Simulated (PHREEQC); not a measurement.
PHREEQC input (ion-association model, wateq4f.dat):

```
SOLUTION 1
  temp 90
  units mol/kgw
  pH 7 charge
  S(6) 0.0042
  Cs 0.0084
  Cl 0.0014
  Ba 0.0007
END
```

Output (species under 1e-08 mol/kgw left out):

```
Initial solution 1.

-----------------------------Solution composition------------------------------

	Elements           Molality       Moles

	Ba                7.000e-04   7.000e-04
	Cl                1.400e-03   1.400e-03
	Cs                8.400e-03   8.400e-03
	S(6)              4.200e-03   4.200e-03

----------------------------Description of solution----------------------------

                                       pH  =   6.387      Charge balance
                                       pe  =   4.000
                        Activity of water  =   1.000
                 Ionic strength (mol/kgw)  =   1.356e-02
                       Mass of water (kg)  =   1.000e+00
                 Total alkalinity (eq/kg)  =   4.547e-17
                       Temperature (°C)  =  90.00
                  Electrical balance (eq)  =   2.550e-15
 Percent error, 100*(Cat-|An|)/(Cat+|An|)  =   0.00
                               Iterations  =   4
                                  Total H  = 1.110124e+02
                                  Total O  = 5.552302e+01

----------------------------Distribution of species----------------------------

                                               Log       Log       Log    mole V
   Species          Molality    Activity  Molality  Activity     Gamma  cm³/mol

   OH-             1.038e-06   9.047e-07    -5.984    -6.044    -0.060     (0)
   H+              4.605e-07   4.102e-07    -6.337    -6.387    -0.050      0.00
   H2O             5.551e+01   9.998e-01     1.744    -0.000     0.000     18.66
Ba            7.000e-04
   Ba+2            4.154e-04   2.460e-04    -3.382    -3.609    -0.228     (0)
   BaSO4           2.846e-04   2.855e-04    -3.546    -3.544     0.001     (0)
Cl            1.400e-03
   Cl-             1.400e-03   1.220e-03    -2.854    -2.914    -0.060     (0)
Cs            8.400e-03
   Cs+             8.400e-03   7.339e-03    -2.076    -2.134    -0.059     (0)
S(6)          4.200e-03
   SO4-2           3.915e-03   2.316e-03    -2.407    -2.635    -0.228     (0)
   BaSO4           2.846e-04   2.855e-04    -3.546    -3.544     0.001     (0)
   HSO4-           5.778e-07   5.058e-07    -6.238    -6.296    -0.058     (0)

------------------------------Saturation indices-------------------------------

  Phase               SI** log IAP   log K(363 K,   1 atm)

  Barite            3.28     -6.24   -9.52  BaSO4
  H2(g)           -20.77    -24.15   -3.38  H2
  H2O(g)           -0.13     -0.00    0.13  H2O
  O2(g)           -23.74    -26.85   -3.11  O2

**For a gas, SI = log10(fugacity). Fugacity = pressure * phi / 1 atm.
  For ideal gases, phi = 1.
```

No solid was allowed to form. Examples of supersaturated solids here: Barite. Others may be too. Constants without temperature data keep their 25 °C values here. Rows of some solids may be left out of the saturation table. The pe isn't typed and stays at its default of 4, so the indices of metals, sulfur and redox gases mean little. Solids whose constants lack an enthalpy keep their 25 °C log K in the table.
